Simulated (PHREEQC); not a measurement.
Part of a PHREEQC output (ion-association model, phreeqc.dat) (species under 1e-09 mol/kgw left out):

```
Initial solution 1.

-----------------------------Solution composition------------------------------

	Elements           Molality       Moles

	Al                1.480e-04   1.480e-04
	Cl                4.200e-02   4.200e-02
	S(6)              2.220e-04   2.220e-04

----------------------------Description of solution----------------------------

                                       pH  =   1.448      Charge balance
                                       pe  =   4.000
    Specific Conductance (µS/cm,  60°C)  = 29684
                        Density (g/cm³)  =   0.98398
                               Volume (L)  =   1.01787
                        Activity of water  =   0.999
                 Ionic strength (mol/kgw)  =   4.273e-02
                       Mass of water (kg)  =   1.000e+00
                 Total alkalinity (eq/kg)  =  -4.200e-02
                       Temperature (°C)  =  60.00
                  Electrical balance (eq)  =   4.247e-15
 Percent error, 100*(Cat-|An|)/(Cat+|An|)  =   0.00
                               Iterations  =  15
                                  Total H  = 1.110544e+02
                                  Total O  = 5.550710e+01

----------------------------Distribution of species----------------------------

                                               Log       Log       Log    mole V
   Species          Molality    Activity  Molality  Activity     Gamma  cm³/mol

   H+              4.182e-02   3.563e-02    -1.379    -1.448    -0.070      0.00
   H2O             5.551e+01   9.986e-01     1.744    -0.001     0.000     18.32
Al            1.480e-04
   Al+3            1.442e-04   3.412e-05    -3.841    -4.467    -0.626    -43.79
   AlSO4+          3.556e-06   2.916e-06    -5.449    -5.535    -0.086     (0)
   AlOH+2          1.691e-07   7.935e-08    -6.772    -7.100    -0.329    -28.63
   AlHSO4+2        3.207e-08   1.446e-08    -7.494    -7.840    -0.346     (0)
   Al(SO4)2-       2.342e-09   1.921e-09    -8.630    -8.717    -0.086     (0)
Cl            4.200e-02
   Cl-             4.200e-02   3.418e-02    -1.377    -1.466    -0.089     18.28
S(6)          2.220e-04
   HSO4-           1.793e-04   1.469e-04    -3.746    -3.833    -0.087     41.60
   SO4-2           3.914e-05   1.801e-05    -4.407    -4.745    -0.337     16.92
   AlSO4+          3.556e-06   2.916e-06    -5.449    -5.535    -0.086     (0)
   AlHSO4+2        3.207e-08   1.446e-08    -7.494    -7.840    -0.346     (0)
   Al(SO4)2-       2.342e-09   1.921e-09    -8.630    -8.717    -0.086     (0)

------------------------------Saturation indices-------------------------------

  Phase               SI** log IAP   log K(333 K,   1 atm)

  Al(OH)3(a)       -8.88     -0.12    8.76  Al(OH)3
  Gibbsite         -6.48     -0.12    6.35  Al(OH)3
  H2(g)           -11.04    -14.18   -3.14  H2
  H2O(g)           -0.71     -0.00    0.71  H2O
  O2(g)           -50.84    -53.91   -3.06  O2

**For a gas, SI = log10(fugacity). Fugacity = pressure * phi / 1 atm.
  For ideal gases, phi = 1.
```

Problem. What share of the Al does its main species hold, and what mean charge does dissolved Al carry?

Solution. Al+3 holds 97 % of the Al; over all its species the charge per Al is 2.95.

Precipitation was switched off in this run. Complexes and solids missing from the database can't appear. At this temperature some constants are extrapolated from 25 °C, and those without enthalpy data are left unchanged. Rows of some solids may be left out of the saturation table. The pe isn't typed and stays at its default of 4, so the indices of metals, sulfur and redox gases mean little. Solids whose constants lack an enthalpy keep their 25 °C log K in the table.
